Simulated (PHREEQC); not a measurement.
Part of a PHREEQC output (ion-association model, phreeqc.dat) (species under 1e-09 mol/kgw left out):

```
Initial solution 1.

-----------------------------Solution composition------------------------------

	Elements           Molality       Moles

	C(4)              8.938e-06   8.938e-06  Equilibrium with CO2(g)
	F                 4.868e-01   4.868e-01
	N(-3)             2.400e-01   2.400e-01
	Si                6.600e-05   6.600e-05

----------------------------Description of solution----------------------------

                                       pH  =   3.095      Charge balance
                                       pe  =   4.000
    Specific Conductance (µS/cm,  40°C)  = 27598
                        Density (g/cm³)  =   0.99755
                               Volume (L)  =   1.01632
                        Activity of water  =   0.989
                 Ionic strength (mol/kgw)  =   2.411e-01
                       Mass of water (kg)  =   1.000e+00
                 Total alkalinity (eq/kg)  =  -2.468e-01
                       Total CO2 (mol/kg)  =   8.938e-06
                       Temperature (°C)  =  40.00
                  Electrical balance (eq)  =  -9.593e-16
 Percent error, 100*(Cat-|An|)/(Cat+|An|)  =  -0.00
                               Iterations  =  20
                                  Total H  = 1.122190e+02
                                  Total O  = 5.550623e+01

----------------------------Distribution of species----------------------------

                                               Log       Log       Log    mole V
   Species          Molality    Activity  Molality  Activity     Gamma  cm³/mol

   H+              1.022e-03   8.031e-04    -2.991    -3.095    -0.105      0.00
   H2O             5.551e+01   9.892e-01     1.744    -0.005     0.000     18.16
C(4)          8.938e-06
   CO2             8.930e-06   9.439e-06    -5.049    -5.025     0.024     35.16
   HCO3-           8.038e-09   5.862e-09    -8.095    -8.232    -0.137     26.43
F             4.868e-01
   HF              1.523e-01   1.610e-01    -0.817    -0.793     0.024     13.06
   F-              1.477e-01   1.012e-01    -0.831    -0.995    -0.164     -0.84
   HF2-            9.324e-02   6.838e-02    -1.030    -1.165    -0.135     23.01
   SiF6-2          6.600e-05   1.785e-05    -4.180    -4.748    -0.568     45.08
N(-3)         2.400e-01
   NH4+            2.400e-01   1.575e-01    -0.620    -0.803    -0.183     18.58
   NH3             2.893e-07   3.058e-07    -6.539    -6.515     0.024     24.80
Si            6.600e-05
   SiF6-2          6.600e-05   1.785e-05    -4.180    -4.748    -0.568     45.08

------------------------------Saturation indices-------------------------------

  Phase               SI** log IAP   log K(313 K,   1 atm)

  Chalcedony      -12.63    -16.02   -3.39  SiO2
  CO2(g)           -3.40     -5.03   -1.63  CO2	 Pressure   0.0 atm, phi 1.000
  H2(g)           -14.27    -17.40   -3.13  H2
  H2O(g)           -1.14     -0.00    1.14  H2O
  NH3(g)           -8.02     -6.51    1.50  NH3
  O2(g)           -49.99    -52.98   -2.98  O2
  Quartz          -12.25    -16.02   -3.77  SiO2
  SiO2(a)         -13.42    -16.02   -2.59  SiO2

**For a gas, SI = log10(fugacity). Fugacity = pressure * phi / 1 atm.
  For ideal gases, phi = 1.
```

Problem. What share of the F does its main species hold, and what mean charge does dissolved F carry?

Solution. HF2- holds 38 % of the F; over all its species the charge per F is -0.50.

No solid was allowed to form. Complexes and solids missing from the database can't appear. Constants without temperature data keep their 25 °C values here. SiF6-2 is the database's only silicon fluoride. Rows of some solids may be left out of the saturation table. The pe isn't typed and stays at its default of 4, so the indices of metals, sulfur and redox gases mean little. The printed conductance leaves out ions that have no diffusion coefficient in the database. Solids whose constants lack an enthalpy keep their 25 °C log K in the table.
